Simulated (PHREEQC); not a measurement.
Part of a PHREEQC output (ion-association model, phreeqc.dat) (species under 1e-09 mol/kgw left out):

```
Initial solution 1.

-----------------------------Solution composition------------------------------

	Elements           Molality       Moles

	Cl                1.160e-01   1.160e-01
	Zn                5.800e-02   5.800e-02

----------------------------Description of solution----------------------------

                                       pH  =   4.626      Charge balance
                                       pe  =   4.000
    Specific Conductance (µS/cm,  85°C)  = 20907
                        Density (g/cm³)  =   0.97522
                               Volume (L)  =   1.03351
                        Activity of water  =   0.997
                 Ionic strength (mol/kgw)  =   1.239e-01
                       Mass of water (kg)  =   1.000e+00
                 Total alkalinity (eq/kg)  =   5.032e-12
                       Temperature (°C)  =  85.00
                  Electrical balance (eq)  =   5.814e-10
 Percent error, 100*(Cat-|An|)/(Cat+|An|)  =   0.00
                               Iterations  =   7
                                  Total H  = 1.110125e+02
                                  Total O  = 5.550625e+01

----------------------------Distribution of species----------------------------

                                               Log       Log       Log    mole V
   Species          Molality    Activity  Molality  Activity     Gamma  cm³/mol

   H+              2.963e-05   2.364e-05    -4.528    -4.626    -0.098      0.00
   OH-             1.880e-08   1.351e-08    -7.726    -7.869    -0.144     -4.24
   H2O             5.551e+01   9.975e-01     1.744    -0.001     0.000     18.60
Cl            1.160e-01
   Cl-             8.995e-02   6.519e-02    -1.046    -1.186    -0.140     17.63
   ZnCl+           2.272e-02   1.655e-02    -1.644    -1.781    -0.138     17.17
   ZnCl2           1.342e-03   1.381e-03    -2.872    -2.860     0.012     38.90
   ZnCl3-          1.871e-04   1.363e-04    -3.728    -3.866    -0.138     18.29
   ZnCl4-2         2.138e-05   6.613e-06    -4.670    -5.180    -0.510    149.49
   ZnOHCl          9.226e-07   9.493e-07    -6.035    -6.023     0.012     (0)
Zn            5.800e-02
   Zn+2            3.370e-02   1.042e-02    -1.472    -1.982    -0.510    -27.68
   ZnCl+           2.272e-02   1.655e-02    -1.644    -1.781    -0.138     17.17
   ZnCl2           1.342e-03   1.381e-03    -2.872    -2.860     0.012     38.90
   ZnCl3-          1.871e-04   1.363e-04    -3.728    -3.866    -0.138     18.29
   ZnOH+           2.869e-05   2.132e-05    -4.542    -4.671    -0.129     (0)
   ZnCl4-2         2.138e-05   6.613e-06    -4.670    -5.180    -0.510    149.49
   ZnOHCl          9.226e-07   9.493e-07    -6.035    -6.023     0.012     (0)

------------------------------Saturation indices-------------------------------

  Phase               SI** log IAP   log K(358 K,   1 atm)

  H2(g)           -17.50    -20.62   -3.12  H2
  H2O(g)           -0.25     -0.00    0.25  H2O
  O2(g)           -31.92    -35.03   -3.11  O2
  Zn(OH)2(e)       -4.23      7.27   11.50  Zn(OH)2

**For a gas, SI = log10(fugacity). Fugacity = pressure * phi / 1 atm.
  For ideal gases, phi = 1.
```

Q: What share of the Cl does its main species hold, and what mean charge does dissolved Cl carry?

A: Cl- holds 78 % of the Cl; over all its species the charge per Cl is -0.58.

This is a speciation only: nothing precipitates in the calculation. Complexes and solids missing from the database can't appear. Away from 25 °C the constants follow the database's enthalpies or fits; those with neither stay at their 25 °C values. Rows of some solids may be left out of the saturation table. The pe isn't typed and stays at its default of 4, so the indices of metals, sulfur and redox gases mean little. The printed conductance leaves out ions that have no diffusion coefficient in the database. Solids whose constants lack an enthalpy keep their 25 °C log K in the table.
